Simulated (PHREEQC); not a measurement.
Part of a PHREEQC output (ion-association model, phreeqc.dat) (species under 1e-09 mol/kgw left out):

```
Initial solution 1.

-----------------------------Solution composition------------------------------

	Elements           Molality       Moles

	Ca                4.900e-05   4.900e-05
	N(5)              9.800e-05   9.800e-05
	P                 3.200e-02   3.200e-02

----------------------------Description of solution----------------------------

                                       pH  =   1.938      Charge balance
                                       pe  =   4.000
    Specific Conductance (µS/cm,  25°C)  = 4497
                        Density (g/cm³)  =   0.99884
                               Volume (L)  =   1.00431
                        Activity of water  =   0.999
                 Ionic strength (mol/kgw)  =   1.286e-02
                       Mass of water (kg)  =   1.000e+00
                 Total alkalinity (eq/kg)  =  -3.200e-02
                       Temperature (°C)  =  25.00
                  Electrical balance (eq)  =  -1.403e-11
 Percent error, 100*(Cat-|An|)/(Cat+|An|)  =  -0.00
                               Iterations  =  10
                                  Total H  = 1.111084e+02
                                  Total O  = 5.563451e+01

----------------------------Distribution of species----------------------------

                                               Log       Log       Log    mole V
   Species          Molality    Activity  Molality  Activity     Gamma  cm³/mol

   H+              1.273e-02   1.152e-02    -1.895    -1.938    -0.043      0.00
   H2O             5.551e+01   9.992e-01     1.744    -0.000     0.000     18.07
Ca            4.900e-05
   Ca+2            4.054e-05   2.600e-05    -4.392    -4.585    -0.193    -17.89
   CaH2PO4+        8.464e-06   7.575e-06    -5.072    -5.121    -0.048     (0)
N(5)          9.800e-05
   NO3-            9.800e-05   8.694e-05    -4.009    -4.061    -0.052     29.57
P             3.200e-02
   H3PO4           1.927e-02   1.932e-02    -1.715    -1.714     0.001     47.41
   H2PO4-          1.272e-02   1.139e-02    -1.895    -1.944    -0.048     33.30
   CaH2PO4+        8.464e-06   7.575e-06    -5.072    -5.121    -0.048     (0)
   HPO4-2          9.614e-08   6.136e-08    -7.017    -7.212    -0.195      7.02

------------------------------Saturation indices-------------------------------

  Phase               SI** log IAP   log K(298 K,   1 atm)

  H2(g)           -11.93    -15.03   -3.10  H2
  H2O(g)           -1.50     -0.00    1.50  H2O
  Hydroxyapatite  -33.39    -36.81   -3.42  Ca5(PO4)3OH
  O2(g)           -59.43    -62.33   -2.89  O2

**For a gas, SI = log10(fugacity). Fugacity = pressure * phi / 1 atm.
  For ideal gases, phi = 1.
```

What share of the P does its main species hold, and what mean charge does dissolved P carry?

H3PO4 holds 60 % of the P; over all its species the charge per P is -0.40.

No solid was allowed to form. Rows of some solids may be left out of the saturation table. The pe isn't typed and stays at its default of 4, so the indices of metals, sulfur and redox gases mean little.
